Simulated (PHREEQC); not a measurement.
Part of a PHREEQC output (ion-association model, phreeqc.dat) (species under 1e-09 mol/kgw left out):

```
Initial solution 1.

-----------------------------Solution composition------------------------------

	Elements           Molality       Moles

	B                 1.500e-03   1.500e-03
	F                 7.090e-02   7.090e-02
	S(6)              7.300e-04   7.300e-04
	Si                1.100e-02   1.100e-02

----------------------------Description of solution----------------------------

                                       pH  =   1.703      Charge balance
                                       pe  =   4.000
    Specific Conductance (µS/cm,  25°C)  = 7156
                        Density (g/cm³)  =   0.99830
                               Volume (L)  =   1.00355
                        Activity of water  =   0.999
                 Ionic strength (mol/kgw)  =   3.341e-02
                       Mass of water (kg)  =   1.000e+00
                 Total alkalinity (eq/kg)  =  -7.236e-02
                       Temperature (°C)  =  25.00
                  Electrical balance (eq)  =   1.189e-13
 Percent error, 100*(Cat-|An|)/(Cat+|An|)  =   0.00
                               Iterations  =  13
                                  Total H  = 1.110454e+02
                                  Total O  = 5.551370e+01

----------------------------Distribution of species----------------------------

                                               Log       Log       Log    mole V
   Species          Molality    Activity  Molality  Activity     Gamma  cm³/mol

   H+              2.280e-02   1.984e-02    -1.642    -1.703    -0.061      0.00
   H2O             5.551e+01   9.993e-01     1.744    -0.000     0.000     18.07
B             1.500e-03
   BF4-            9.030e-04   7.621e-04    -3.044    -3.118    -0.074     (0)
   H3BO3           5.174e-04   5.214e-04    -3.286    -3.283     0.003     39.23
   BF3OH-          6.310e-05   5.325e-05    -4.200    -4.274    -0.074     (0)
   BF2(OH)2-       1.638e-05   1.383e-05    -4.786    -4.859    -0.074     (0)
   BF(OH)3-        4.353e-08   3.673e-08    -7.361    -7.435    -0.074     (0)
F             7.090e-02
   SiF6-2          1.027e-02   5.306e-03    -1.988    -2.275    -0.287     43.14
   HF              5.224e-03   5.264e-03    -2.282    -2.279     0.003     12.50
   BF4-            9.030e-04   7.621e-04    -3.044    -3.118    -0.074     (0)
   F-              2.113e-04   1.770e-04    -3.675    -3.752    -0.077     -1.17
   BF3OH-          6.310e-05   5.325e-05    -4.200    -4.274    -0.074     (0)
   BF2(OH)2-       1.638e-05   1.383e-05    -4.786    -4.859    -0.074     (0)
   HF2-            4.235e-06   3.574e-06    -5.373    -5.447    -0.074     22.20
   BF(OH)3-        4.353e-08   3.673e-08    -7.361    -7.435    -0.074     (0)
S(6)          7.300e-04
   HSO4-           3.947e-04   3.331e-04    -3.404    -3.477    -0.074     40.42
   SO4-2           3.353e-04   1.727e-04    -3.475    -3.763    -0.288     15.08
Si            1.100e-02
   SiF6-2          1.027e-02   5.306e-03    -1.988    -2.275    -0.287     43.14
   H4SiO4          7.297e-04   7.353e-04    -3.137    -3.134     0.003     52.08

------------------------------Saturation indices-------------------------------

  Phase               SI** log IAP   log K(298 K,   1 atm)

  Chalcedony        0.42     -3.13   -3.55  SiO2
  H2(g)           -11.45    -14.56   -3.10  H2
  H2O(g)           -1.50     -0.00    1.50  H2O
  O2(g)           -60.38    -63.27   -2.89  O2
  Quartz            0.85     -3.13   -3.98  SiO2
  SiO2(a)          -0.42     -3.13   -2.71  SiO2

**For a gas, SI = log10(fugacity). Fugacity = pressure * phi / 1 atm.
  For ideal gases, phi = 1.
```

### Question
What share of the F does its main species hold, and what mean charge does dissolved F carry?

### Answer
SiF6-2 holds 87 % of the F; over all its species the charge per F is -0.31.

Precipitation was switched off in this run. Saturation is exceeded, for instance for Quartz (slow to form), Chalcedony (slow to form); the values hold only as long as no solid forms. SiF6-2 is the database's only silicon fluoride. Real BF4- forms and hydrolyses slowly; the run takes it at equilibrium. Rows of some solids may be left out of the saturation table. The pe isn't typed and stays at its default of 4, so the indices of metals, sulfur and redox gases mean little. The printed conductance leaves out ions that have no diffusion coefficient in the database.
